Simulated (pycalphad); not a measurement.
Source of the numbers: pycalphad with the COST 507 light-alloy database (1999); pressure 1 atm. The database dates from 1999; later assessments differ in places, in temperatures and in the compounds included.

**Question.** How does the equilibrium phase assembly of Al-15.51Si-0.51C (at.%) change on cooling from 1850 K to 500 K?

**Answer.** 
```
T (K)                       phases above                     phases below
-------  -------------------------------  -------------------------------
1562.6                  AL8SIC7 + liquid       AL4SIC4 + AL8SIC7 + liquid
1558.0        AL4SIC4 + AL8SIC7 + liquid                 AL4SIC4 + liquid
942.1                   AL4SIC4 + liquid           AL4SIC4 + CSI + liquid
924.2             AL4SIC4 + CSI + liquid                     CSI + liquid
899.5                       CSI + liquid      CSI + diamond (Si) + liquid
885.3        CSI + diamond (Si) + liquid  AL4SIC4 + diamond (Si) + liquid
850.1    AL4SIC4 + diamond (Si) + liquid     AL4SIC4 + diamond (Si) + fcc
698 ± 1     AL4SIC4 + diamond (Si) + fcc     AL8SIC7 + diamond (Si) + fcc
```
Changes were sought between steps of 25 K, so a narrower field can be missed. At the top of the range, 1850 K, the alloy is not yet fully liquid: it holds liquid + AL8SIC7.

Database names, with the compositions (at.%) that they take in these runs: AL8SIC7: Al 50 C 44 Si 6; AL4SIC4: Al 44 C 44 Si 11; CSI: Si 50 C 50.
